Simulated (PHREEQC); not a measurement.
Part of a PHREEQC output (ion-association model, phreeqc.dat) (species under 1e-09 mol/kgw left out):

```
Initial solution 1.

-----------------------------Solution composition------------------------------

	Elements           Molality       Moles

	Ca                1.400e-01   1.400e-01
	Cl                2.900e-01   2.900e-01
	Cu(2)             1.200e-03   1.200e-03
	Na                9.100e-03   9.100e-03
	S(6)              1.200e-03   1.200e-03

----------------------------Description of solution----------------------------

                                       pH  =   3.183      Charge balance
                                       pe  =   4.000
    Specific Conductance (µS/cm,  13°C)  = 18963
                        Density (g/cm³)  =   1.01281
                               Volume (L)  =   1.00344
                        Activity of water  =   0.992
                 Ionic strength (mol/kgw)  =   4.318e-01
                       Mass of water (kg)  =   1.000e+00
                 Total alkalinity (eq/kg)  =  -8.600e-04
                       Temperature (°C)  =  13.00
                  Electrical balance (eq)  =   7.806e-18
 Percent error, 100*(Cat-|An|)/(Cat+|An|)  =   0.00
                               Iterations  =   9
                                  Total H  = 1.110133e+02
                                  Total O  = 5.551102e+01

----------------------------Distribution of species----------------------------

                                               Log       Log       Log    mole V
   Species          Molality    Activity  Molality  Activity     Gamma  cm³/mol

   H+              8.485e-04   6.554e-04    -3.071    -3.183    -0.112      0.00
   H2O             5.551e+01   9.925e-01     1.744    -0.003     0.000     18.03
Ca            1.400e-01
   Ca+2            1.393e-01   3.812e-02    -0.856    -1.419    -0.563    -17.27
   CaSO4           6.536e-04   7.220e-04    -3.185    -3.141     0.043      6.96
   CaHSO4+         3.624e-06   2.665e-06    -5.441    -5.574    -0.134     (0)
Cl            2.900e-01
   Cl-             2.898e-01   1.926e-01    -0.538    -0.715    -0.177     18.10
   CuCl+           1.201e-04   7.992e-05    -3.920    -4.097    -0.177      5.13
   CuCl2           6.539e-06   7.223e-06    -5.184    -5.141     0.043     14.28
   CuCl3-          5.944e-09   3.956e-09    -8.226    -8.403    -0.177     (0)
Cu(2)         1.200e-03
   Cu+2            1.068e-03   2.843e-04    -2.972    -3.546    -0.575    -25.55
   CuCl+           1.201e-04   7.992e-05    -3.920    -4.097    -0.177      5.13
   CuCl2           6.539e-06   7.223e-06    -5.184    -5.141     0.043     14.28
   CuSO4           5.639e-06   6.228e-06    -5.249    -5.206     0.043     11.29
   CuOH+           6.469e-09   4.305e-09    -8.189    -8.366    -0.177     (0)
   CuCl3-          5.944e-09   3.956e-09    -8.226    -8.403    -0.177     (0)
Na            9.100e-03
   Na+             9.095e-03   6.592e-03    -2.041    -2.181    -0.140     -1.37
   NaSO4-          5.068e-06   3.569e-06    -5.295    -5.447    -0.152     19.56
S(6)          1.200e-03
   CaSO4           6.536e-04   7.220e-04    -3.185    -3.141     0.043      6.96
   SO4-2           5.241e-04   1.170e-04    -3.281    -3.932    -0.651     14.57
   HSO4-           7.907e-06   5.814e-06    -5.102    -5.236    -0.134     39.75
   CuSO4           5.639e-06   6.228e-06    -5.249    -5.206     0.043     11.29
   NaSO4-          5.068e-06   3.569e-06    -5.295    -5.447    -0.152     19.56
   CaHSO4+         3.624e-06   2.665e-06    -5.441    -5.574    -0.134     (0)

------------------------------Saturation indices-------------------------------

  Phase               SI** log IAP   log K(286 K,   1 atm)

  Gypsum           -0.77     -5.36   -4.59  CaSO4:2H2O
  H2(g)           -14.40    -17.46   -3.07  H2
  H2O(g)           -1.83     -0.00    1.83  H2O
  Halite           -4.46     -2.90    1.56  NaCl
  O2(g)           -58.70    -61.50   -2.79  O2

**For a gas, SI = log10(fugacity). Fugacity = pressure * phi / 1 atm.
  For ideal gases, phi = 1.
```

What share of the Cu does its main species hold, and what mean charge does dissolved Cu carry?

Cu+2 holds 89 % of the Cu; over all its species the charge per Cu is 1.88.

This is a speciation only: nothing precipitates in the calculation. Away from 25 °C the constants follow the database's enthalpies or fits; those with neither stay at their 25 °C values. Rows of some solids may be left out of the saturation table. The pe isn't typed and stays at its default of 4, so the indices of metals, sulfur and redox gases mean little. Solids whose constants lack an enthalpy keep their 25 °C log K in the table.
